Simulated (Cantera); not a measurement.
Source: NASA polynomial tables (part measured, part estimated), evaluated in Cantera. Values are per mole of reaction as written; species without (g) are pure solids or liquids, kept so even where they would boil at 1 bar.

2 HgO + 2 H(g) → H2O2(g) + 2 Hg(g), with ΔH° = -268.1 kJ and ΔS° = 214.2 J/K at 300 K.

Task: How far is the shortcut ΔG° ≈ ΔH°(300 K) − T·ΔS°(300 K) from the full temperature-dependent value at 650, 675, 700, 725, 750, 775, 800, 825, 850, 875, 900 K?

Result: 
```json
[
 {"T (K)": "650", "shortcut (kJ)": "-407.3", "full (kJ)": "-399.7", "difference (kJ)": "-7.6", "difference in log10 K": "0.61"},
 {"T (K)": "675", "shortcut (kJ)": "-412.6", "full (kJ)": "-404.0", "difference (kJ)": "-8.6", "difference in log10 K": "0.67"},
 {"T (K)": "700", "shortcut (kJ)": "-418.0", "full (kJ)": "-408.3", "difference (kJ)": "-9.7", "difference in log10 K": "0.72"},
 {"T (K)": "725", "shortcut (kJ)": "-423.3", "full (kJ)": "-412.5", "difference (kJ)": "-10.8", "difference in log10 K": "0.78"},
 {"T (K)": "750", "shortcut (kJ)": "-428.7", "full (kJ)": "-416.7", "difference (kJ)": "-12.0", "difference in log10 K": "0.83"},
 {"T (K)": "775", "shortcut (kJ)": "-434.1", "full (kJ)": "-420.9", "difference (kJ)": "-13.2", "difference in log10 K": "0.89"},
 {"T (K)": "800", "shortcut (kJ)": "-439.4", "full (kJ)": "-425.0", "difference (kJ)": "-14.4", "difference in log10 K": "0.94"},
 {"T (K)": "825", "shortcut (kJ)": "-444.8", "full (kJ)": "-429.0", "difference (kJ)": "-15.7", "difference in log10 K": "1.00"},
 {"T (K)": "850", "shortcut (kJ)": "-450.1", "full (kJ)": "-433.0", "difference (kJ)": "-17.1", "difference in log10 K": "1.05"},
 {"T (K)": "875", "shortcut (kJ)": "-455.5", "full (kJ)": "-437.0", "difference (kJ)": "-18.5", "difference in log10 K": "1.10"},
 {"T (K)": "900", "shortcut (kJ)": "-460.8", "full (kJ)": "-440.9", "difference (kJ)": "-19.9", "difference in log10 K": "1.16"}
]
```
The shortcut ignores the heat-capacity change of the reaction.
